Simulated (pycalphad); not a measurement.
CALPHAD calculation (pycalphad, COST 507 light-alloy database (1999)), 1 atm. The database dates from 1999; later assessments differ in places, in temperatures and in the compounds included.

### Question
How does the equilibrium phase assembly of Al-5.96Si-0.84C (at.%) change on cooling from 1577 °C to 227 °C?

### Answer
```csv
T (°C),phases above,phases below
1076.0,AL4C3 + LIQUID,AL4C3 + AL8SIC7 + LIQUID
1068.8,AL4C3 + AL8SIC7 + LIQUID,AL8SIC7 + LIQUID
622.0,AL8SIC7 + LIQUID,AL8SIC7 + FCC_A1 + LIQUID
604.5,AL8SIC7 + FCC_A1 + LIQUID,AL4SIC4 + FCC_A1 + LIQUID
577.0,AL4SIC4 + FCC_A1 + LIQUID,AL4SIC4 + DIAMOND_A4 + FCC_A1
425 ± 1,AL4SIC4 + DIAMOND_A4 + FCC_A1,AL8SIC7 + DIAMOND_A4 + FCC_A1
```
Changes were sought between steps of 25 K, so a narrower field can be missed. At the top of the range, 1577 °C, the alloy is not yet fully liquid: it holds LIQUID + AL4C3.

Database names, with the compositions (at.%) that they take in these runs: AL4C3: Al 57 C 43; AL8SIC7: Al 50 C 44 Si 6; AL4SIC4: Al 44 C 44 Si 11. FCC_A1 is fcc; DIAMOND_A4 is diamond (Si).
